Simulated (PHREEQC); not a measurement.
Part of a PHREEQC output (ion-association model, phreeqc.dat) (species under 1e-09 mol/kgw left out):

```
Initial solution 1.

-----------------------------Solution composition------------------------------

	Elements           Molality       Moles

	C(4)              1.077e-05   1.077e-05  Equilibrium with CO2(g)
	F                 1.200e-03   1.200e-03

----------------------------Description of solution----------------------------

                                       pH  =   3.211      Charge balance
                                       pe  =   4.000
    Specific Conductance (µS/cm,  25°C)  = 250
                        Density (g/cm³)  =   0.99706
                               Volume (L)  =   1.00297
                        Activity of water  =   1.000
                 Ionic strength (mol/kgw)  =   6.326e-04
                       Mass of water (kg)  =   1.000e+00
                 Total alkalinity (eq/kg)  =  -1.200e-03
                       Total CO2 (mol/kg)  =   1.077e-05
                       Temperature (°C)  =  25.00
                  Electrical balance (eq)  =  -2.086e-14
 Percent error, 100*(Cat-|An|)/(Cat+|An|)  =  -0.00
                               Iterations  =   8
                                  Total H  = 1.110136e+02
                                  Total O  = 5.550624e+01

----------------------------Distribution of species----------------------------

                                               Log       Log       Log    mole V
   Species          Molality    Activity  Molality  Activity     Gamma  cm³/mol

   H+              6.326e-04   6.154e-04    -3.199    -3.211    -0.012      0.00
   H2O             5.551e+01   1.000e+00     1.744    -0.000     0.000     18.07
C(4)          1.077e-05
   CO2             1.076e-05   1.076e-05    -4.968    -4.968     0.000     34.43
   HCO3-           7.999e-09   7.776e-09    -8.097    -8.109    -0.012     24.68
F             1.200e-03
   F-              6.312e-04   6.134e-04    -3.200    -3.212    -0.012     -1.32
   HF              5.660e-04   5.661e-04    -3.247    -3.247     0.000     12.50
   HF2-            1.371e-06   1.332e-06    -5.863    -5.875    -0.012     22.05

------------------------------Saturation indices-------------------------------

  Phase               SI** log IAP   log K(298 K,   1 atm)

  CO2(g)           -3.50     -4.97   -1.47  CO2	 Pressure   0.0 atm, phi 1.000
  H2(g)           -14.47    -17.57   -3.10  H2
  H2O(g)           -1.50     -0.00    1.50  H2O
  O2(g)           -54.34    -57.24   -2.89  O2

**For a gas, SI = log10(fugacity). Fugacity = pressure * phi / 1 atm.
  For ideal gases, phi = 1.
```

Task: What share of the F does its main species hold, and what mean charge does dissolved F carry?

Result: F- holds 53 % of the F; over all its species the charge per F is -0.53.

Precipitation was switched off in this run. Species that the database lacks are ignored. Rows of some solids may be left out of the saturation table. The pe isn't typed and stays at its default of 4, so the indices of metals, sulfur and redox gases mean little.
